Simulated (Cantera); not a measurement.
What does this Cantera script print?

```python
import numpy as np
import cantera as ct

gas_names = """
    C CF CF2 CF3 CF4 CH CHF3 CH2 CH2F2 CH3 CH3F CH4 C2 C2F2 C2F4 C2H C2HF C2H2,acetylene C2H2,vinylidene
    C2H3,vinyl C2H4 C2H5 C2H6 C3 C3H3,propargyl C3H4,allene C3H4,propyne C3H4,cyclo- C3H5,allyl
    C3H6,propylene C3H6,cyclo- C3H7,n-propyl C3H7,i-propyl C3H8 C4 C4H2 C4H4,1,3-cyclo- C4H6,butadiene
    C4H6,2-butyne C4H6,cyclo- C4H8,1-butene C4H8,cis2-buten C4H8,tr2-butene C4H8,isobutene C4H8,cyclo-
    C4H9,n-butyl C4H9,i-butyl C4H9,s-butyl C4H9,t-butyl C4H10,isobutane C4H10,n-butane C5 C5H6,1,3cyclo-
    C5H8,cyclo- C5H10,1-pentene C5H10,cyclo- C5H11,pentyl C5H11,t-pentyl C5H12,n-pentane C5H12,i-pentane
    CH3C(CH3)2CH3 C6H2 C6H5,phenyl C6H6 C6H10,cyclo- C6H12,1-hexene C6H12,cyclo- C6H13,n-hexyl
    C7H7,benzyl C7H8 C7H14,1-heptene C7H15,n-heptyl C7H16,n-heptane C8H8,styrene C8H10,ethylbenz
    C8H16,1-octene C8H17,n-octyl C8H18,isooctane C8H18,n-octane C9H19,n-nonyl C10H8,naphthale
    C10H21,n-decyl C12H9,o-bipheny C12H10,bipheny F F2 H HF H2 H2F2 H3F3 H4F4 H5F5 H6F6 H7F7
""".split()
cond_names = """
    C(gr) C6H6(L) C7H8(L) C8H18(L),n-octa
""".split()


def load(file, names, dense=False):
    # The tables refer to 1 bar. Condensed volumes are neglected.
    table = {s.name: s for s in ct.Species.list_from_file(file)}
    out = []
    for n in names:
        d = dict(table[n].input_data)
        d["thermo"] = dict(d["thermo"], **{"reference-pressure": 1e5})
        if dense:
            d["equation-of-state"] = {"model": "constant-volume", "density": "1e6 g/cm^3"}
        out.append(ct.Species.from_dict(d))
    return out


gas = ct.Solution(thermo="ideal-gas", species=load("nasa_gas.yaml", gas_names))
cond = {s.name: ct.Solution(thermo="fixed-stoichiometry", species=[s], name=s.name)
        for s in load("nasa_condensed.yaml", cond_names, dense=True)}
atoms = {
    'CHF3': {'C': 1, 'H': 1, 'F': 3},
    'H2': {'H': 2},
}
top_T = {'C(gr)': 4500}  # K; cautious upper limits of use, not melting points


def equilibrate(T, P, feed):
    n = {}
    for name, mol in feed.items():
        for a, k in atoms[name].items():
            n[a] = n.get(a, 0.0) + k * mol
    gas.TPX = T, P, n
    mass = sum(n.values()) * gas.mean_molecular_weight
    gas.equilibrate("TP")
    valid = [c for c in cond.values() if c.min_temp <= T <= top_T.get(c.name, c.max_temp)]
    mix = ct.Mixture([(gas, mass / gas.mean_molecular_weight)] + [(c, 0.0) for c in valid])
    mix.T, mix.P = T, P
    mix.equilibrate("TP", solver="vcs", rtol=1e-11, max_steps=5000)
    return mix


results = []
feed = {'CHF3': 1, 'H2': 0.82}  # mol
T = 1075  # K
P = 4300  # Pa
mix = equilibrate(T, P, feed)
results.append((T, P, feed, dict(zip(mix.species_names, mix.species_moles))))
print(gas.report(threshold=1e-05))
for i in range(1, mix.n_phases):
    print(f"{mix.phase(i).name:16s} {mix.phase_moles(i):12.5e} mol")
```

Result:

```
       temperature   1075 K
          pressure   4300 Pa
           density   0.010703 kg/m^3
  mean mol. weight   22.248 kg/kmol
   phase of matter   gas

                          1 kg             1 kmol
                     ---------------   ---------------
          enthalpy       -1.2133e+07       -2.6993e+08  J
   internal energy       -1.2534e+07       -2.7886e+08  J
           entropy             10967        2.4401e+05  J/K
    Gibbs function       -2.3923e+07       -5.3223e+08  J
 heat capacity c_p            1473.8             32789  J/K
 heat capacity c_v            1100.1             24475  J/K

                      mass frac. Y      mole frac. X     chem. pot. / RT
                     ---------------   ---------------   ---------------
               CF4            0.1304          0.032967           -147.65
                HF           0.86959           0.96703           -56.543
     [  +93 minor]        3.5579e-06        1.6691e-06

C(gr)             9.09999e-01 mol
```

Method: chemical equilibrium by Gibbs-energy minimisation in Cantera with the NASA 1993 tables (ideal gas, pure condensed phases). Gases not in the tables: C2F6 and larger saturated fluorocarbons.
